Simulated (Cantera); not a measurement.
Charge: 1 mol Si, 0.047 mol O2, a varied amount of H2, equilibrated at 1.00 bar.

These are equilibrium values from Cantera (NASA tables, ideal gas, pure condensed phases), not measurements of a reactor. Candidate condensed phases: H2O, Si, SiO2; 18 gas species. Each liquid is taken as pure. Mutual solubility and eutectic melting of coexisting phases are not modelled. The tables hold silica as quartz up to 1696 K and as liquid above; real silica turns to tridymite and cristobalite and melts near 1996 K. Rates play no part.

Stable condensed phases, one row left out:

```
T in °C \ n(H2) in mol
         1.7 2.8 4.7 7.9  13  22  37  63 110 180 300 500 850
   1502    A   A   B   B   B   B   B   B   B   B   B   B   B
   1477    A   A   B   B   B   B   B   B   B   B   B   B   B
   1452    A   A   A   B   B   B   B   B   B   B   B   B   B
   1427    A   A   A   B   B   B   B   B   B   B   B   B   B
   1402    A   A   A   A   B   B   B   B   B   B   B   B   B
   1377    A   A   A   A   A   B   B   B   B   B   B   B   B
   1352    A   A   A   A   A   A   B   B   B   B   B   B   B
   1302    A   A   A   A   A   A   A   B   B   B   B   B   B
```

A: Si + SiO2; B: Si.

Problem. Give the row for 1327 °C.

Solution. 1.7: Si + SiO2; 2.8: Si + SiO2; 4.7: Si + SiO2; 7.9: Si + SiO2; 13: Si + SiO2; 22: Si + SiO2; 37: Si; 63: Si; 110: Si; 180: Si; 300: Si; 500: Si; 850: Si.
